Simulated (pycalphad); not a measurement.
All values are pycalphad results on the COST 507 light-alloy database (1999) (1 atm), not direct measurements. No gas phase is included, though pure Mg would boil below 1628 K. These are 1990s assessments: newer ones move some temperatures and phases.

Task: Which phases does Fe-72 at.% Mg hold at 1368 K, with what compositions and amounts?

Result: FCC_A1 with 0.20 at.% Mg and LIQUID with 99.77 at.% Mg. The lever rule gives (72 − 0.2)/(99.8 − 0.2) = 0.72 of LIQUID and 0.28 of FCC_A1.

Task: Which phases does Fe-18 at.% Mg hold at 1628 K, with what compositions and amounts?

Result: FCC_A1 with 0.48 at.% Mg and LIQUID with 99.29 at.% Mg. The lever rule gives (18 − 0.5)/(99.3 − 0.5) = 0.18 of LIQUID and 0.82 of FCC_A1.

Task: Which phases does Fe-92 at.% Mg hold at 1498 K, with what compositions and amounts?

Result: FCC_A1 with 0.32 at.% Mg and LIQUID with 99.58 at.% Mg. The lever rule gives (92 − 0.3)/(99.6 − 0.3) = 0.92 of LIQUID and 0.08 of FCC_A1.

Task: Which phases does Fe-44 at.% Mg hold at 610 K, with what compositions and amounts?

Result: BCC_A2 with <0.01 at.% Mg and HCP_A3 with >99.99 at.% Mg. The lever rule gives (44 − 0.0)/(100.0 − 0.0) = 0.44 of HCP_A3 and 0.56 of BCC_A2.

FCC_A1 is fcc; BCC_A2 is bcc; HCP_A3 is hcp.
